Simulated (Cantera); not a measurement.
Predominance diagram of Fe at 1600 K against the partial pressures of O2 and SO2 (log10, bar). Source: NASA polynomial tables (part measured, part estimated), evaluated in Cantera. Candidates: Fe(γ), FeO(s), FeS(l), Fe2O3(s), Fe3O4(s). Only these pure phases compete in this equilibrium. FeO, FeS: taken at fixed stoichiometry.

Problem. Which phase is stable at these pairs, and which metal-bearing vapour leads over it? (-22, -14); (-6.6, -2.8); (-12.1, -8.4); (-12.1, -14); (-4.4, -10.2); (-4.4, -4.6); (-5.5, -12.1)

Solution. 
```tsv
log p(O2)	log p(SO2)	phase	chief vapour	log p (bar)
-22	-14	FeS(l)	Fe	-8.1
-6.6	-2.8	Fe3O4(s)	Fe	-8.2
-12.1	-8.4	Fe(γ)	Fe	-6.0
-12.1	-14	Fe(γ)	Fe	-6.0
-4.4	-10.2	Fe3O4(s)	FeO	-8.9
-4.4	-4.6	Fe3O4(s)	FeO	-8.9
-5.5	-12.1	Fe3O4(s)	FeO	-8.7
```
